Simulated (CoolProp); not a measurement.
The fluid at 298.15 K and 1.49 MPa flows at 7.6 m/s in a round tube of 25 mm bore and 15 µm roughness, fully developed (64/Re and Nu = 3.66 if laminar; Colebrook and Gnielinski if turbulent). The same conditions are run with several fluids, on thermodynamics alone (safety and materials aside).

Values from CoolProp's reference Helmholtz-energy equation of state of each fluid (n-butane: Bücker 2006; toluene: Lemmon 2006; n-dodecane: Lemmon 2004; benzene: Thol 2012; R22: Kamei 1995).

```
fluid       Reynolds number  Darcy friction factor  pressure drop (Pa/m)  heat-transfer coefficient (W/(m² K))  mass flow (kg/h)
----------  ---------------  ---------------------  --------------------  ------------------------------------  ----------------
n-butane             678000                 0.0180                 12000                                 13000              7720
toluene              294000                 0.0188                 18700                                  9690             11600
n-dodecane           103000                 0.0207                 17800                                  5830             10000
benzene              273000                 0.0189                 19100                                  9890             11700
R22                 1770000                 0.0177                 24300                                 19000             16000
```

Transport values come from each fluid's own correlations; those of R22 are estimates that may be off by 10 % or more.
